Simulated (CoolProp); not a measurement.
A single-stage vapour-compression cycle with the fluid: evaporating at 215.15 K (dew point), condensing at 282.15 K (bubble point), superheat 10 K, subcooling 2 K, compressor efficiency 0.8, no pressure losses. The same conditions are run with several fluids, on thermodynamics alone (safety and materials aside).

Values from CoolProp's reference Helmholtz-energy equation of state of each fluid (R1123: Akasaka 2020; fluoroethane (R161): Wu 2012; ethane: Bücker 2006; CH3F (R41): Lemmon 2006; R1234ze(E): Thol 2016; dimethyl ether: Wu 2011).

| fluid | cooling COP | pressure ratio | discharge temperature (K) | refrigerating effect (kJ/kg) | volumetric capacity (kJ/m³) |
|---|---|---|---|---|---|
| R1123 | 1.81 | [?] | 334.6 | 141 | 762 |
| fluoroethane (R161) | 1.97 | 16.3 | 365.6 | 325 | 302 |
| ethane | [?] | 7.20 | 342.0 | 264 | 1890 |
| CH3F (R41) | 1.73 | 9.35 | 400.0 | 319 | [?] |
| R1234ze(E) | 1.93 | 23.4 | 318.3 | 141 | [?] |
| dimethyl ether | [?] | 19.7 | 358.8 | 368 | [?] |

Problem. Complete the blanks.

Solution. 
- R1123, pressure ratio: 11.7
- ethane, cooling COP: 1.62
- CH3F (R41), volumetric capacity (kJ/m³): 1720
- R1234ze(E), volumetric capacity (kJ/m³): 110
- dimethyl ether, cooling COP: 2.01
- dimethyl ether, volumetric capacity (kJ/m³): 168
